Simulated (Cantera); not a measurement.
## Silicon oxide and oxynitride deposition: HMDSO + H₂O + CO₂

A closed system holds: 1 mol HMDSO, a varied amount of H₂O, 0.1 mol CO₂, at 133 Pa.

These are equilibrium values from Cantera (NASA tables, ideal gas, pure condensed phases), not measurements of a reactor. Candidate condensed phases: C, C₆H₆, C₇H₈, C₈H₁₈, H₂O, Si, SiC, SiO₂; 123 gas species. The feed counts by its element totals alone. Mutual solubility and eutectic melting of coexisting phases are not modelled. The tables hold silica as quartz up to 1696 K and as liquid above; real silica turns to tridymite and cristobalite and melts near 1996 K. Equilibrium is a limit: real reactors are often held back by kinetics, nucleation or transport.

Q: Map the stable condensed phases over T = 798, 898, 998, 1098, 1198, 1298, 1398, 1498, 1598, 1698, 1798, 1898, 1998 K and n(H₂O) in mol = 0.61, 0.83, 1.1, 1.6, 2.1, 2.9, 4, 5.5, 7.6, 10, 14.

A: 
```
T in K \ n(H₂O) in mol
         0.61 0.83  1.1  1.6  2.1  2.9    4  5.5  7.6   10   14
   1998     A    A    A    A    A    A    B    B    C    C    C
   1898     A    A    A    A    A    A    B    B    C    D    D
   1798     A    A    A    A    A    A    B    B    D    D    D
   1698     A    A    A    A    A    A    B    B    D    D    D
   1598     A    A    A    A    A    A    B    B    D    D    D
   1498     A    A    A    A    A    A    B    B    D    D    D
   1398     A    A    A    A    A    A    E    E    E    D    D
   1298     A    A    A    A    A    A    E    E    E    D    D
   1198     F    F    F    F    F    F    G    G    G    D    D
   1098     F    F    F    F    F    G    G    G    G    D    D
    998     F    F    F    F    F    G    G    G    G    D    D
    898     F    F    F    F    F    G    G    G    G    D    D
    798     F    F    F    F    F    G    G    G    G    D    D
```
A: C + SiC; B: SiC; C: gas only; D: SiO₂; E: SiC + SiO₂; F: C + SiC + SiO₂; G: C + SiO₂.
